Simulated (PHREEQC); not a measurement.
Solution (90 °C): 0.0062 mol CaSO4, 0.037 mol Na2SO4 and 0.19 mol NaCl per kg of water. Closed to the air; pH follows from the charge balance.

Equilibrium calculation in PHREEQC: Pitzer model, pitzer.dat.

```json
[
 {"quantity": "HSO4- (mol/kgw)", "before": "1.82e-6", "after": "1.23e-6"},
 {"quantity": "SI of Gypsum (CaSO4:2H2O)", "before": "-0.40", "after": "-0.42"},
 {"quantity": "SI of Glauberite (Na2Ca(SO4)2)", "before": "-2.56", "after": "-2.70"}
]
```

Q: Which change was made?
A) CaSO4 from 0.0062 to 0.0031 mol/kgw
B) NaCl from 0.19 to 0.171 mol/kgw
C) temperature from 90 to 80 °C
D) Na2SO4 left out
E) diluted 5-fold with water

A: C, temperature from 90 to 80 °C

Precipitation was switched off in this run. Constants without temperature data keep their 25 °C values here.
